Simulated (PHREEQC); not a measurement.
Consider water at 25 °C with 0.0081 mol/kgw SrCl2, 0.081 mol/kgw Na2SO4 and 0.011 mol/kgw MgSO4. Closed to the air; pH follows from the charge balance.

Computed with PHREEQC (ion-association model, phreeqc.dat).

This is a speciation only: nothing precipitates in the calculation.

Q: Order these S species by the share of S that they hold, largest first: SrSO4, SO4-2, NaSO4-, MgSO4.

A: SO4-2 (74 %), NaSO4- (15 %), MgSO4 (6.9 %), SrSO4 (4.5 %)

The ionic strength is 0.242 mol/kgw. Examples of supersaturated solids here: Celestite. Others may be too. Complexes and solids missing from the database can't appear.
